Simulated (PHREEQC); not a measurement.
PHREEQC input (ion-association model, wateq4f.dat):

```
SOLUTION_MASTER_SPECIES
  Tma  Tma+  0  Tma  74.145  # tetramethylammonium, taken as a free cation
SOLUTION_SPECIES
  Tma+ = Tma+
    -log_k 0
    -gamma 4.0 0
SOLUTION 1
  temp 25
  units mol/kgw
  pH 7 charge
  F 0.0794
  Tma 0.015
  Si 0.0044
  S(6) 0.0093
END
```

Output (species under 1e-12 mol/kgw left out):

```
Initial solution 1.

-----------------------------Solution composition------------------------------

	Elements           Molality       Moles

	F                 7.940e-02   7.940e-02
	S(6)              9.300e-03   9.300e-03
	Si                4.400e-03   4.400e-03
	Tma               1.500e-02   1.500e-02

----------------------------Description of solution----------------------------

                                       pH  =   1.970      Charge balance
                                       pe  =   4.000
                        Activity of water  =   0.998
                 Ionic strength (mol/kgw)  =   3.751e-02
                       Mass of water (kg)  =   1.000e+00
                 Total alkalinity (eq/kg)  =  -8.300e-02
                       Temperature (°C)  =  25.00
                  Electrical balance (eq)  =  -7.921e-15
 Percent error, 100*(Cat-|An|)/(Cat+|An|)  =  -0.00
                               Iterations  =  15
                                  Total H  = 1.110778e+02
                                  Total O  = 5.554342e+01

----------------------------Distribution of species----------------------------

                                               Log       Log       Log    mole V
   Species          Molality    Activity  Molality  Activity     Gamma  cm³/mol

   H+              1.237e-02   1.071e-02    -1.908    -1.970    -0.063      0.00
   OH-             1.124e-12   9.336e-13   -11.949   -12.030    -0.081     (0)
   H2O             5.551e+01   9.985e-01     1.744    -0.001     0.000     18.07
F             7.940e-02
   HF              4.040e-02   4.075e-02    -1.394    -1.390     0.004     (0)
   SiF6-2          4.400e-03   2.206e-03    -2.357    -2.656    -0.300     (0)
   H2F2            4.291e-03   4.328e-03    -2.367    -2.364     0.004     (0)
   F-              3.057e-03   2.538e-03    -2.515    -2.595    -0.081     (0)
   HF2-            4.780e-04   3.969e-04    -3.321    -3.401    -0.081     (0)
S(6)          9.300e-03
   SO4-2           5.738e-03   2.867e-03    -2.241    -2.543    -0.301     (0)
   HSO4-           3.562e-03   2.985e-03    -2.448    -2.525    -0.077     (0)
Si            4.400e-03
   SiF6-2          4.400e-03   2.206e-03    -2.357    -2.656    -0.300     (0)
   H4SiO4          4.089e-10   4.124e-10    -9.388    -9.385     0.004     (0)
Tma           1.500e-02
   Tma+            1.500e-02   1.251e-02    -1.824    -1.903    -0.079     (0)

------------------------------Saturation indices-------------------------------

  Phase               SI** log IAP   log K(298 K,   1 atm)

  Chalcedony       -5.83     -9.38   -3.55  SiO2
  Cristobalite     -5.80     -9.38   -3.59  SiO2
  H2(g)           -11.94    -15.09   -3.15  H2
  H2O(g)           -1.51     -0.00    1.51  H2O
  O2(g)           -59.31    -62.20   -2.89  O2
  Quartz           -5.40     -9.38   -3.98  SiO2
  Silicagel        -6.37     -9.38   -3.02  SiO2
  SiO2(a)          -6.67     -9.38   -2.71  SiO2

**For a gas, SI = log10(fugacity). Fugacity = pressure * phi / 1 atm.
  For ideal gases, phi = 1.
```

No solid was allowed to form. (CH3)4N+ isn't in the database: it is added as a free cation with an ion size of 4 Å. wateq4f.dat counts part of the HF as a dimer, H2F2, which phreeqc.dat doesn't know; its constant is uncertain. SiF6-2 is the database's only silicon fluoride. Rows of some solids may be left out of the saturation table. The pe isn't typed and stays at its default of 4, so the indices of metals, sulfur and redox gases mean little.
